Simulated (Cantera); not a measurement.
What does this Cantera script print?

```python
import numpy as np
import cantera as ct

gas_names = """
    C CF CF2 CF3 CF4 CH CHF3 CH2 CH2F2 CH3 CH3F CH4 C2 C2F2 C2F4 C2H C2HF C2H2,acetylene C2H2,vinylidene
    C2H3,vinyl C2H4 C2H5 C2H6 C3 C3H3,propargyl C3H4,allene C3H4,propyne C3H4,cyclo- C3H5,allyl
    C3H6,propylene C3H6,cyclo- C3H7,n-propyl C3H7,i-propyl C3H8 C4 C4H2 C4H4,1,3-cyclo- C4H6,butadiene
    C4H6,2-butyne C4H6,cyclo- C4H8,1-butene C4H8,cis2-buten C4H8,tr2-butene C4H8,isobutene C4H8,cyclo-
    C4H9,n-butyl C4H9,i-butyl C4H9,s-butyl C4H9,t-butyl C4H10,isobutane C4H10,n-butane C5 C5H6,1,3cyclo-
    C5H8,cyclo- C5H10,1-pentene C5H10,cyclo- C5H11,pentyl C5H11,t-pentyl C5H12,n-pentane C5H12,i-pentane
    CH3C(CH3)2CH3 C6H2 C6H5,phenyl C6H6 C6H10,cyclo- C6H12,1-hexene C6H12,cyclo- C6H13,n-hexyl
    C7H7,benzyl C7H8 C7H14,1-heptene C7H15,n-heptyl C7H16,n-heptane C8H8,styrene C8H10,ethylbenz
    C8H16,1-octene C8H17,n-octyl C8H18,isooctane C8H18,n-octane C9H19,n-nonyl C10H8,naphthale
    C10H21,n-decyl C12H9,o-bipheny C12H10,bipheny F F2 H HF H2 H2F2 H3F3 H4F4 H5F5 H6F6 H7F7
""".split()
cond_names = """
    C(gr) C6H6(L) C7H8(L) C8H18(L),n-octa
""".split()


def load(file, names, dense=False):
    # The tables refer to 1 bar. Condensed volumes are neglected.
    table = {s.name: s for s in ct.Species.list_from_file(file)}
    out = []
    for n in names:
        d = dict(table[n].input_data)
        d["thermo"] = dict(d["thermo"], **{"reference-pressure": 1e5})
        if dense:
            d["equation-of-state"] = {"model": "constant-volume", "density": "1e6 g/cm^3"}
        out.append(ct.Species.from_dict(d))
    return out


gas = ct.Solution(thermo="ideal-gas", species=load("nasa_gas.yaml", gas_names))
cond = {s.name: ct.Solution(thermo="fixed-stoichiometry", species=[s], name=s.name)
        for s in load("nasa_condensed.yaml", cond_names, dense=True)}
atoms = {
    'c-C4F8': {'C': 4, 'F': 8},
    'CH4': {'C': 1, 'H': 4},
    'H2': {'H': 2},
}
top_T = {'C(gr)': 4500}  # K; cautious upper limits of use, not melting points


def equilibrate(T, P, feed):
    n = {}
    for name, mol in feed.items():
        for a, k in atoms[name].items():
            n[a] = n.get(a, 0.0) + k * mol
    gas.TPX = T, P, n
    mass = sum(n.values()) * gas.mean_molecular_weight
    gas.equilibrate("TP")
    valid = [c for c in cond.values() if c.min_temp <= T <= top_T.get(c.name, c.max_temp)]
    mix = ct.Mixture([(gas, mass / gas.mean_molecular_weight)] + [(c, 0.0) for c in valid])
    mix.T, mix.P = T, P
    mix.equilibrate("TP", solver="vcs", rtol=1e-11, max_steps=5000)
    return mix


results = []
feed = {'c-C4F8': 1, 'CH4': 0.67, 'H2': 4.6}  # mol
P = 88  # Pa
for T in [2523, 2598, 2673, 2748, 2823, 2898, 2973]:
    mix = equilibrate(T, P, feed)
    results.append((T, P, feed, dict(zip(mix.species_names, mix.species_moles))))

top = {s: max(r[3][s] / sum(r[3][g] for g in gas_names) for r in results) for s in gas_names}
cols = sorted((s for s in top if top[s] > 1e-05), key=lambda s: -top[s])[:9]
seen = [c for c in cond_names if any(r[3].get(c, 0) > 1e-12 for r in results)]
print("log10 of partial pressures in bar; condensed amounts in mol")
print(f"{'T/K':>10s}" + "".join(f"{s[:9]:>10s}" for s in cols + seen))
for T, P, feed, n in results:
    ng = sum(n[g] for g in gas_names)
    print(f"{T:10.4g}" + "".join(f"{np.log10(max(n[s] / ng * P / 1e5, 1e-99)):10.3f}" for s in cols)
          + "".join(f"{n.get(c, 0):10.4g}" for c in seen))
```

Output:

```
log10 of partial pressures in bar; condensed amounts in mol
       T/K        HF         H         F        C3        H2         C        C2        CF       C2H     C(gr)
      2523    -3.209    -3.696    -5.279    -6.150    -4.279    -6.643    -7.183    -6.735    -6.743     4.615
      2598    -3.223    -3.637    -4.998    -5.667    -4.435    -6.216    -6.695    -6.359    -6.487     4.541
      2673    -3.243    -3.593    -4.728    -5.213    -4.606    -5.813    -6.234    -5.998    -6.259     4.338
      2748    -3.276    -3.560    -4.476    -4.784    -4.785    -5.433    -5.799    -5.663    -6.051     3.794
      2823    -3.334    -3.538    -4.257    -4.379    -4.971    -5.073    -5.387    -5.364    -5.864     2.337
      2898    -3.423    -3.520    -4.078    -4.126    -5.156    -4.775    -5.084    -5.154    -5.777         0
      2973    -3.502    -3.482    -3.926    -4.182    -5.288    -4.591    -4.994    -5.070    -5.871         0
```

Equilibrium computed with Cantera from the NASA thermochemical tables; the gas is ideal and each condensed phase is pure. The feed counts by its element totals alone.
